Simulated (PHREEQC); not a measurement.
0.059 mol of Quartz (SiO2) reacts with 1 kg of water at 25 °C by the database's rate law, with 1.3 m² per mol, salt factor 1. Oxygen is held at 0.21 atm. The system is closed to CO2. Nothing may precipitate in this run.

Computed with PHREEQC (ion-association model, phreeqc.dat).

Question: Predict SI of Quartz at time (s) = 4750, 754000.

Answer: 
```json
[
 {"time (s)": "4750", "SI of Quartz": "-7.15"},
 {"time (s)": "754000", "SI of Quartz": "-4.95"}
]
```

Complexes and solids missing from the database can't appear.
